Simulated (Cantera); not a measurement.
Standard-state values (1 bar) from the NASA 1993 polynomials, evaluated with Cantera. Values are per mole of reaction as written; species without (g) are pure solids or liquids, kept so even where they would boil at 1 bar.

Question: Between 848 and 1023 K, where is each reaction favourable under standard conditions?
- 2 B + 2 N2O(g) = 2 N2(g) + B2O2(g)
- 4 O(g) + 2 BN = B2O3(g) + N2O(g)
- 2 BN + 3 N2O(g) = 8 N(g) + B2O3(g)

Answer: 
- 2 B + 2 N2O(g) = 2 N2(g) + B2O2(g): ΔG° is -768 kJ at 848 K and -798 kJ at 1023 K; it stays negative (K > 1). ΔH° is -625 kJ and ΔS° 169 J/K at 1023 K.
- 4 O(g) + 2 BN = B2O3(g) + N2O(g): ΔG° is -1098 kJ at 848 K and -1064 kJ at 1023 K; it stays negative (K > 1). ΔH° is -1265 kJ and ΔS° -196 J/K at 1023 K.
- 2 BN + 3 N2O(g) = 8 N(g) + B2O3(g): ΔG° is 2488 kJ at 848 K and 2336 kJ at 1023 K; it stays positive (K < 1). ΔH° is 3227 kJ and ΔS° 871 J/K at 1023 K.
